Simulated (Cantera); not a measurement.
A freely propagating, adiabatic, planar premixed flame of C2H6 : O2 : N2 = 0.78 : 2.92 : 11 (molar parts), equivalence ratio 0.93, unburnt at 625 K and 1.00 bar; mixture-averaged transport, grid criteria slope 0.08 and curve 0.16, no radiation.

Cantera simulation using GRI-Mech 3.0 (53 species, 325 reactions); the numbers are that mechanism's predictions, not measurements. Burning velocities carry a grid error of a few per cent, more on coarse grids.

x: mole fraction of selected species; z is measured from the peak of heat release.

```json
[
 {"z (mm)": "-0.876", "T (K)": "625", "u (m/s)": "1.47", "x C2H6": "0.0530", "x O2": "0.198", "x HCO": "<1e-8", "x N2O": "<1e-8", "x H2O2": "4.20e-8", "x CO2": "1.70e-7"},
 {"z (mm)": "-0.584", "T (K)": "627", "u (m/s)": "1.47", "x C2H6": "0.0529", "x O2": "0.198", "x HCO": "<1e-8", "x N2O": "<1e-8", "x H2O2": "7.47e-7", "x CO2": "4.66e-6"},
 {"z (mm)": "-0.438", "T (K)": "633", "u (m/s)": "1.49", "x C2H6": "0.0527", "x O2": "0.197", "x HCO": "<1e-8", "x N2O": "<1e-8", "x H2O2": "2.89e-6", "x CO2": "2.21e-5"},
 {"z (mm)": "-0.292", "T (K)": "673", "u (m/s)": "1.59", "x C2H6": "0.0516", "x O2": "0.193", "x HCO": "<1e-8", "x N2O": "<1e-8", "x H2O2": "1.70e-5", "x CO2": "0.000212"},
 {"z (mm)": "-0.146", "T (K)": "___", "u (m/s)": "2.38", "x C2H6": "0.0392", "x O2": "0.163", "x HCO": "7.22e-7", "x N2O": "<1e-8", "x H2O2": "6.77e-5", "x CO2": "0.00313"},
 {"z (mm)": "-0.0730", "T (K)": "___", "u (m/s)": "3.40", "x C2H6": "0.0181", "x O2": "0.124", "x HCO": "2.19e-5", "x N2O": "2.16e-8", "x H2O2": "4.14e-5", "x CO2": "0.00947"},
 {"z (mm)": "0", "T (K)": "___", "u (m/s)": "4.43", "x C2H6": "0.00141", "x O2": "0.0779", "x HCO": "9.62e-5", "x N2O": "5.27e-8", "x H2O2": "2.24e-6", "x CO2": "0.0214"},
 {"z (mm)": "0.0730", "T (K)": "1920", "u (m/s)": "4.85", "x C2H6": "6.67e-6", "x O2": "0.0502", "x HCO": "2.75e-5", "x N2O": "9.61e-8", "x H2O2": "4.00e-7", "x CO2": "0.0356"},
 {"z (mm)": "0.146", "T (K)": "1965", "u (m/s)": "4.94", "x C2H6": "<1e-8", "x O2": "0.0395", "x HCO": "1.81e-6", "x N2O": "1.27e-7", "x H2O2": "2.96e-7", "x CO2": "0.0474"},
 {"z (mm)": "0.292", "T (K)": "2015", "u (m/s)": "5.04", "x C2H6": "<1e-8", "x O2": "0.0329", "x HCO": "7.42e-8", "x N2O": "1.41e-7", "x H2O2": "2.58e-7", "x CO2": "0.0607"},
 {"z (mm)": "0.584", "T (K)": "2081", "u (m/s)": "5.17", "x C2H6": "<1e-8", "x O2": "0.0294", "x HCO": "4.53e-8", "x N2O": "1.44e-7", "x H2O2": "2.06e-7", "x CO2": "0.0689"},
 {"z (mm)": "1.17", "T (K)": "2162", "u (m/s)": "5.34", "x C2H6": "<1e-8", "x O2": "0.0266", "x HCO": "2.61e-8", "x N2O": "1.57e-7", "x H2O2": "1.58e-7", "x CO2": "0.0735"},
 {"z (mm)": "2.34", "T (K)": "2247", "u (m/s)": "5.52", "x C2H6": "<1e-8", "x O2": "0.0236", "x HCO": "1.25e-8", "x N2O": "1.81e-7", "x H2O2": "1.23e-7", "x CO2": "0.0783"}
]
```

Question: Some entries are withheld; supply them.

Answer: 
- -0.146, T (K): 982
- -0.0730, T (K): 1374
- 0, T (K): 1761
